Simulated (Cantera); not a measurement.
An isothermal, constant-pressure homogeneous reactor starts with C₂H₄ : O₂ : N₂ = 0.019 : 0.045 : 1 (molar parts), equivalence ratio 1.3, at 1500 K and 3.45 atm. Integrator tolerance rtol = 1e-08.

Cantera simulation using GRI-Mech 3.0 (53 species, 325 reactions); the numbers are that mechanism's predictions, not measurements. GRI-Mech 3.0 was tuned for natural gas; its chemistry of ethylene as a main component is partial and can be far from experiment. The temperature is held fixed by assumption; the heat of reaction is taken as removed at once.

Problem. What does this change do: temperature 1500 to 925 K?

Solution. 
```json
[
 {"quantity": "x(C₂H₄) at 30.0 s", "before": "<1e-12 (gas-phase equilibrium <1e-12)", "after": "0.000119 (gas-phase equilibrium <1e-12)"},
 {"quantity": "x(O₂) at 30.0 s", "before": "1.37e-11 (gas-phase equilibrium 1.37e-11)", "after": "4.64e-6 (gas-phase equilibrium <1e-12)"},
 {"quantity": "x(NO₂) at 30.0 s", "before": "<1e-12 (gas-phase equilibrium <1e-12)", "after": "<1e-12 (gas-phase equilibrium <1e-12)"},
 {"quantity": "x(CO) at 30.0 s", "before": "0.0147 (gas-phase equilibrium 0.0147)", "after": "0.0194 (gas-phase equilibrium 0.00850)"},
 {"quantity": "x(HCN) at 30.0 s", "before": "1.40e-7 (gas-phase equilibrium 3.00e-9)", "after": "1.02e-12 (gas-phase equilibrium 7.75e-9)"},
 {"quantity": "x(CH₂O) at 30.0 s", "before": "1.72e-10 (gas-phase equilibrium 1.72e-10)", "after": "1.15e-7 (gas-phase equilibrium 2.37e-10)"}
]
```
Below about 1000 K GRI-Mech 3.0 lacks low-temperature oxidation paths.
